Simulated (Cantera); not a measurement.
# Adiabatic ignition

An adiabatic, constant-volume homogeneous reactor starts with 6.28 % C2H4, 19.6 % O2, 74.1 % N2, equivalence ratio 0.96, at 1025 K and 750 Torr.

Computed with Cantera and GRI-Mech 3.0 (53 species, 325 reactions). GRI-Mech 3.0 was tuned for natural gas; its chemistry of ethylene as a main component is partial and can be far from experiment.

```tsv
t (s)	T (K)	P (bar)	x C2H4	x O2	x CH3	x CH4	x HO2	x CH2O	x H
4.00e-6	1025	1.00	0.0628	0.196	<1e-12	<1e-12	<1e-12	<1e-12	<1e-12
1.06e-5	1025	1.00	0.0628	0.196	<1e-12	<1e-12	<1e-12	<1e-12	<1e-12
2.83e-5	1025	1.00	0.0628	0.196	<1e-12	<1e-12	<1e-12	<1e-12	<1e-12
7.52e-5	1025	1.00	0.0628	0.196	<1e-12	<1e-12	<1e-12	<1e-12	<1e-12
0.000200	1025	1.00	0.0628	0.196	<1e-12	<1e-12	<1e-12	<1e-12	<1e-12
0.000532	1025	1.00	0.0628	0.196	<1e-12	<1e-12	<1e-12	<1e-12	<1e-12
0.00141	1025	1.00	0.0628	0.196	<1e-12	<1e-12	1.54e-12	<1e-12	<1e-12
0.00376	1025	1.00	0.0628	0.196	<1e-12	1.22e-12	6.93e-12	2.33e-12	<1e-12
0.0100	1025	1.00	0.0628	0.196	<1e-12	7.15e-12	3.54e-11	1.23e-11	<1e-12
0.0266	1025	1.00	0.0628	0.196	4.39e-12	7.20e-11	3.35e-10	1.19e-10	<1e-12
0.0707	1025	1.00	0.0628	0.196	5.79e-10	9.61e-9	4.40e-8	1.59e-8	3.33e-12
0.188	2860	2.91	<1e-12	0.0250	<1e-12	<1e-12	8.51e-6	5.97e-10	0.00596
0.500	2860	2.91	<1e-12	0.0250	<1e-12	<1e-12	8.51e-6	5.97e-10	0.00596
```
x: mole fraction; the columns are a selection and need not sum to one.

| Quantity | Value |
|---|---|
| time of steepest temperature rise | 99.2 ms |
| temperature at 0.500 s | 2860 K |
| equilibrium temperature | 2860 K |
| x(C2H4) at 0.500 s | <1e-12 (gas-phase equilibrium <1e-12) |
| x(O2) at 0.500 s | 0.0250 (gas-phase equilibrium 0.0250) |
| x(CH3) at 0.500 s | <1e-12 (gas-phase equilibrium <1e-12) |
